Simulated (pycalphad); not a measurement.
**Effect of Mn content in Si-Mn**

Source of the numbers: pycalphad with the COST 507 light-alloy database (1999); pressure 1 atm. These are 1990s assessments: newer ones move some temperatures and phases. Phase fractions are per mole of atoms. Kinetics are ignored, which matters at the lower temperatures.

| alloy | liquidus (K) | first solid | solidus (K) | phases at 750 K |
|---|---|---|---|---|
| Si-10.34Mn (wt.%) | 1658 | diamond (Si) | 1417 | diamond (Si) 0.85, MN11SI19 0.15 |
| Si-15.13Mn (wt.%) | ? | diamond (Si) | 1417 | ? |
| Si-19.69Mn (wt.%) | 1626 | diamond (Si) | 1417 | diamond (Si) 0.70, MN11SI19 0.30 |
| Si-28.18Mn (wt.%) | 1591 | diamond (Si) | 1417 | diamond (Si) 0.54, MN11SI19 0.46 |
| Si-35.93Mn (wt.%) | 1548 | diamond (Si) | 1417 | MN11SI19 0.61, diamond (Si) 0.39 |
| Si-61.12Mn (wt.%) | 1523 | MNSI | 1423 | MNSI 0.59, MN11SI19 0.41 |

Fill in the missing entries.


- Si-15.13Mn (wt.%), liquidus (K): 1643
- Si-15.13Mn (wt.%), phases at 750 K: diamond (Si) 0.77, MN11SI19 0.23

Database names, with the compositions (at.%) that they take in these runs: MN11SI19: Si 63 Mn 37; MNSI: Si 50 Mn 50.
